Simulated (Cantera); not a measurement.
## Stirred combustor or abatement burner

A perfectly stirred reactor is fed with 6.18 % C2H6, 19.7 % O2, 74.2 % N2, equivalence ratio 1.1, at 1.00 bar; it is adiabatic with a 775 K inlet, and is followed from long to short residence time, starting on the burning branch (τ in s: 0.2, 0.056, 0.016, 0.0046, 0.0013, 0.00038, 0.00011, 3.1e-05, 8.9e-06).

Detailed kinetics in Cantera: GRI-Mech 3.0 (53 species, 325 reactions).

```csv
τ (s),T (K),x C2H6,x O2,x CH4,x HO2,x CH2CO
0.20,2483,4.03e-8,0.00474,1.15e-7,1.01e-6,1.47e-8
0.056,2475,1.43e-7,0.00519,3.58e-7,1.09e-6,5.35e-8
0.016,2453,4.96e-7,0.00635,8.94e-7,1.28e-6,1.97e-7
0.0046,2402,1.69e-6,0.00864,1.78e-6,1.66e-6,7.41e-7
0.0013,2324,5.73e-6,0.0119,3.53e-6,2.35e-6,2.67e-6
0.00038,2240,1.88e-5,0.0153,8.55e-6,3.52e-6,8.41e-6
0.00011,2161,6.86e-5,0.0202,2.88e-5,6.23e-6,2.77e-5
3.1e-5,1997,0.000522,0.0399,0.000334,3.71e-5,0.000177
8.9e-6,775,0.0618,0.197,<1e-12,<1e-12,<1e-12
```
x: mole fraction; the columns are a selection and need not sum to one.
